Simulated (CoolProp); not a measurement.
The fluid at 402.47 K and 5.59 MPa is throttled through a valve to 2.57 MPa with no heat exchange. The same conditions are run with several fluids, on thermodynamics alone (safety and materials aside).

Computed with CoolProp (reference Helmholtz-energy equation of state of each fluid (CF4 (R14): Platzer 1990; R1234ze(E): Thol 2016; R125: Lemmon 2005; R227EA: Lemmon 2016; propylene: Lemmon 2013)). The equations of Platzer and Polt are older, rougher fits.

### Question
Rank CF4 (R14), R1234ze(E), R125, R227EA, propylene by temperature change (K), highest first.

### Answer
CF4 (R14) (-7.6), R125 (-21.6), propylene (-32.1), R227EA (-32.9), R1234ze(E) (-37.5)

```csv
fluid,final phase,final density (kg/m³)
CF4 (R14),gas,70.6
R1234ze(E),"two-phase, vapour fraction 0.801",202
R125,gas,118
R227EA,gas,289
propylene,gas,44.6
```
